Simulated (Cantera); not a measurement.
A Cantera script and what it prints.

```python
import numpy as np
import cantera as ct

gas_names = """
    C CN CO CO2 C2 CCN CNC C2N2 C2O C3 C3O2 C4 C4N2 C5 Cu CuO Cu2 N NCO NO NO2 NO3 N2 N2O O O2 O3
""".split()
cond_names = """
    C(gr) Cu(cr) Cu(L) CuO(s) Cu2O(s) Cu2O(L)
""".split()


# ... load() reads the species with a 1 bar reference pressure and builds the phases ...
atoms = {
    'CuO': {'Cu': 1, 'O': 1},
    'C': {'C': 1},
    'N2': {'N': 2},
    'CO': {'C': 1, 'O': 1},
}
top_T = {'C(gr)': 4500, 'CuO(s)': 1390}  # K; cautious upper limits of use, not melting points


# ... equilibrate(T, P, feed) seeds the gas with the atoms and calls Mixture.equilibrate('TP', solver="vcs", rtol=1e-11, max_steps=5000) ...
results = []
feed = {'CuO': 1, 'C': 1.1, 'N2': 0.84, 'CO': 16}  # mol
T = 900  # K
P = 250000  # Pa
mix = equilibrate(T, P, feed)
results.append((T, P, feed, dict(zip(mix.species_names, mix.species_moles))))
x = sorted(zip(gas.X, gas.species_names), reverse=True)
print(f"T = {T:g} K  P = {P:g} Pa  gas = {mix.phase_moles(0):.4g} mol")
print("   x: " + "  ".join(f"{s} {v:.3e}" for v, s in x if v > 1e-05))
print("   condensed (mol): " + ("  ".join(f"{mix.phase(i).name} {mix.phase_moles(i):.4g}"
      for i in range(1, mix.n_phases) if mix.phase_moles(i) > 1e-12) or "none"))
```

Output:

```
T = 900 K  P = 250000 Pa  gas = 10.51 mol
   x: CO2 6.967e-01  CO 2.234e-01  N2 7.989e-02
   condensed (mol): C(gr) 7.425  Cu(cr) 1
```

Method: chemical equilibrium by Gibbs-energy minimisation in Cantera with the NASA 1993 tables (ideal gas, pure condensed phases).
